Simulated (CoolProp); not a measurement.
The fluid at 293.15 K and 1.39 MPa flows at 0.45 m/s in a round tube of 50 mm bore and 0.25 µm roughness, fully developed (64/Re and Nu = 3.66 if laminar; Colebrook and Gnielinski if turbulent). The same conditions are run with several fluids, on thermodynamics alone (safety and materials aside).

The numbers come from the reference Helmholtz-energy equation of state of each fluid (R1234yf: Lemmon 2022; n-hexane: Thol 2019; o-xylene: Zhou 2012; n-butane: Bücker 2006; R236FA: Pan 2012) in CoolProp.

| fluid | Reynolds number | Darcy friction factor | pressure drop (Pa/m) | heat-transfer coefficient (W/(m² K)) | mass flow (kg/h) |
|---|---|---|---|---|---|
| R1234yf | 159000 | 0.0164 | [?] | [?] | 3550 |
| n-hexane | [?] | 0.0212 | 28.4 | 703 | 2100 |
| o-xylene | [?] | 0.0247 | 44.1 | [?] | 2800 |
| n-butane | 77400 | 0.0190 | 22.4 | 784 | 1850 |
| R236FA | 99900 | 0.0180 | 50.4 | [?] | [?] |

### Question
Complete the blanks.

### Answer

- R1234yf, pressure drop (Pa/m): 37.0
- R1234yf, heat-transfer coefficient (W/(m² K)): 823
- n-hexane, Reynolds number: 46800
- o-xylene, Reynolds number: 24200
- o-xylene, heat-transfer coefficient (W/(m² K)): 548
- R236FA, heat-transfer coefficient (W/(m² K)): 780
- R236FA, mass flow (kg/h): 4400

Transport values come from each fluid's own correlations; those of R1234yf, R236FA are estimates that may be off by 10 % or more.
